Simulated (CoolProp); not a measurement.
R1123 at 222.4 K and 0.914 MPa is throttled through a valve to 0.399 MPa with no heat exchange. Each further row changes one setting.

The numbers come from the reference Helmholtz-energy equation of state, Akasaka 2020 in CoolProp.

```csv
case,temperature change (K),final phase,final density (kg/m³)
as stated,+0.1,liquid,1310
outlet pressure 0.12 MPa,-7.2,"two-phase, vapour fraction 0.043",123
outlet pressure 0.519 MPa,+0.1,liquid,1310
```
